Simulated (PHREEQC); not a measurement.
Hard or scaling water (model solution)

Consider water at 64 °C with 0.22 mol/kgw SrCl2, 0.14 mol/kgw Na2SO4 and 0.000103 mol/kgw KCl. Closed to the air; pH follows from the charge balance.

Equilibrium calculation in PHREEQC: ion-association model, phreeqc.dat.

Question: Give the saturation index SI = log(IAP/K) of Celestite (SrSO4), Halite (NaCl), Sylvite (KCl), before anything precipitates. Which could form?

Answer: Celestite +3.34; Halite -2.91; Sylvite -5.91. Supersaturated: Celestite.

Ionic strength above about 0.7 mol/kgw puts this run outside the model's range. At this temperature some constants are extrapolated from 25 °C, and those without enthalpy data are left unchanged.

A positive SI says that a solid can form, not how fast.
